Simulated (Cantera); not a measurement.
An isothermal, constant-pressure homogeneous reactor starts with C2H4 : O2 : N2 = 0.019 : 0.0041 : 1 (molar parts), at 1275 K and 1500 Torr.

Detailed kinetics in Cantera: GRI-Mech 3.0 (53 species, 325 reactions). GRI-Mech 3.0 was tuned for natural gas; its chemistry of ethylene as a main component is partial and can be far from experiment. GRI-Mech 3.0 stops at C3 and has no aromatics, soot or wall deposition, so with more carbon than oxygen in the feed, carbon stays in small species such as C2H2 where larger ones or solid carbon would form.

One state of this run: x C2H4 = 0.0119; x O2 = 0.000643; x NO = 5.59e-9; x N2O = 1.56e-9; x H2O = 0.00127. x: mole fraction; the columns are a selection and need not sum to one.

Q: Which value of t (s) does it belong to?
(A) 0.000263
(B) 0.0694
(C) 0.00245
(D) 3.05e-6

A: C, 0.00245
